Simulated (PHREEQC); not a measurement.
0.5 mol of Barite (BaSO4) is brought to equilibrium with 1 kg of water, with rising amounts of Fe2(SO4)3, at 48 °C. O2 is buffered at 0.21 atm. CO2 from the air is kept out. Names ending in (a), (am) or -a are amorphous solids. The run lets Barite, Fe(OH)3(a) precipitate or redissolve, and no other solid.

Base run: PHREEQC, ion-association model, phreeqc.dat. Each further column changes one thing. The table gives pH.

| Fe2(SO4)3 added (mol) | base | temperature from 48 to 30 °C | temperature from 48 to 80 °C |
|---|---|---|---|
| 0 | 6.66 | 6.92 | 6.30 |
| 0.0167 | 2.61 | 2.69 | 2.51 |
| 0.0333 | 2.52 | 2.59 | 2.43 |
| 0.0667 | 2.42 | 2.48 | 2.35 |
| 0.0833 | 2.39 | 2.45 | 2.33 |
| 0.1 | 2.37 | 2.43 | 2.31 |
| 0.117 | 2.36 | 2.42 | 2.30 |
| 0.133 | 2.35 | 2.41 | 2.30 |
| 0.167 | 2.34 | 2.39 | 2.29 |
| 0.183 | 2.33 | 2.39 | 2.28 |
| 0.2 | 2.33 | 2.38 | 2.28 |

Away from 25 °C the constants follow the database's enthalpies or fits; those with neither stay at their 25 °C values.
